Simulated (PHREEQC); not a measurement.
Part of a PHREEQC output (ion-association model, phreeqc.dat) (species under 1e-09 mol/kgw left out):

```
Initial solution 1.

-----------------------------Solution composition------------------------------

	Elements           Molality       Moles

	Cl                2.600e-01   2.600e-01
	Cu(2)             1.300e-01   1.300e-01
	Mn(2)             1.900e-02   1.900e-02
	Na                1.500e-01   1.500e-01
	S(6)              1.170e-01   1.170e-01

----------------------------Description of solution----------------------------

                                       pH  =   1.732      Charge balance
                                       pe  =   4.000
    Specific Conductance (µS/cm,  20°C)  = 30529
                        Density (g/cm³)  =   1.02678
                               Volume (L)  =   1.00631
                        Activity of water  =   0.989
                 Ionic strength (mol/kgw)  =   5.130e-01
                       Mass of water (kg)  =   1.000e+00
                 Total alkalinity (eq/kg)  =  -4.600e-02
                       Temperature (°C)  =  20.00
                  Electrical balance (eq)  =  -6.668e-13
 Percent error, 100*(Cat-|An|)/(Cat+|An|)  =  -0.00
                               Iterations  =   9
                                  Total H  = 1.110584e+02
                                  Total O  = 5.597422e+01

----------------------------Distribution of species----------------------------

                                               Log       Log       Log    mole V
   Species          Molality    Activity  Molality  Activity     Gamma  cm³/mol

   H+              2.425e-02   1.855e-02    -1.615    -1.732    -0.116      0.00
   H2O             5.551e+01   9.891e-01     1.744    -0.005     0.000     18.05
Cl            2.600e-01
   Cl-             2.452e-01   1.595e-01    -0.610    -0.797    -0.187     18.51
   CuCl+           1.068e-02   6.944e-03    -1.972    -2.158    -0.187      2.97
   MnCl+           2.827e-03   1.926e-03    -2.549    -2.715    -0.167     -4.17
   CuCl2           5.002e-04   5.629e-04    -3.301    -3.250     0.051     24.79
   MnCl2           1.191e-04   1.341e-04    -3.924    -3.873     0.051     92.48
   MnCl3-          8.644e-06   5.889e-06    -5.063    -5.230    -0.167     45.35
   CuCl3-          4.475e-07   2.911e-07    -6.349    -6.536    -0.187     (0)
Cu(2)         1.300e-01
   Cu+2            8.293e-02   2.075e-02    -1.081    -1.683    -0.602    -25.44
   CuSO4           3.589e-02   4.039e-02    -1.445    -1.394     0.051     12.42
   CuCl+           1.068e-02   6.944e-03    -1.972    -2.158    -0.187      2.97
   CuCl2           5.002e-04   5.629e-04    -3.301    -3.250     0.051     24.79
   CuCl3-          4.475e-07   2.911e-07    -6.349    -6.536    -0.187     (0)
   CuOH+           1.701e-08   1.107e-08    -7.769    -7.956    -0.187     (0)
Mn(2)         1.900e-02
   Mn+2            1.185e-02   2.965e-03    -1.926    -2.528    -0.602    -16.75
   MnSO4           4.198e-03   4.724e-03    -2.377    -2.326     0.051     24.92
   MnCl+           2.827e-03   1.926e-03    -2.549    -2.715    -0.167     -4.17
   MnCl2           1.191e-04   1.341e-04    -3.924    -3.873     0.051     92.48
   MnCl3-          8.644e-06   5.889e-06    -5.063    -5.230    -0.167     45.35
Na            1.500e-01
   Na+             1.429e-01   1.028e-01    -0.845    -0.988    -0.143     -0.87
   NaSO4-          7.116e-03   4.926e-03    -2.148    -2.308    -0.160     20.19
S(6)          1.170e-01
   SO4-2           4.805e-02   9.874e-03    -1.318    -2.006    -0.687     16.26
   CuSO4           3.589e-02   4.039e-02    -1.445    -1.394     0.051     12.42
   HSO4-           2.175e-02   1.600e-02    -1.663    -1.796    -0.133     40.49
   NaSO4-          7.116e-03   4.926e-03    -2.148    -2.308    -0.160     20.19
   MnSO4           4.198e-03   4.724e-03    -2.377    -2.326     0.051     24.92

------------------------------Saturation indices-------------------------------

  Phase               SI** log IAP   log K(293 K,   1 atm)

  H2(g)           -11.50    -14.59   -3.09  H2
  H2O(g)           -1.64     -0.00    1.63  H2O
  Halite           -3.35     -1.79    1.57  NaCl
  Hausmannite     -48.04     14.25   62.29  Mn3O4
  Manganite       -18.68      6.66   25.34  MnOOH
  O2(g)           -61.99    -64.85   -2.85  O2
  Pyrochroite     -14.27      0.93   15.20  Mn(OH)2
  Pyrolusite      -29.81     12.38   42.19  MnO2:H2O

**For a gas, SI = log10(fugacity). Fugacity = pressure * phi / 1 atm.
  For ideal gases, phi = 1.
```

Question: What share of the Cu does its main species hold, and what mean charge does dissolved Cu carry?

Answer: Cu+2 holds 64 % of the Cu; over all its species the charge per Cu is 1.36.

This is a speciation only: nothing precipitates in the calculation. Rows of some solids may be left out of the saturation table. The pe isn't typed and stays at its default of 4, so the indices of metals, sulfur and redox gases mean little.
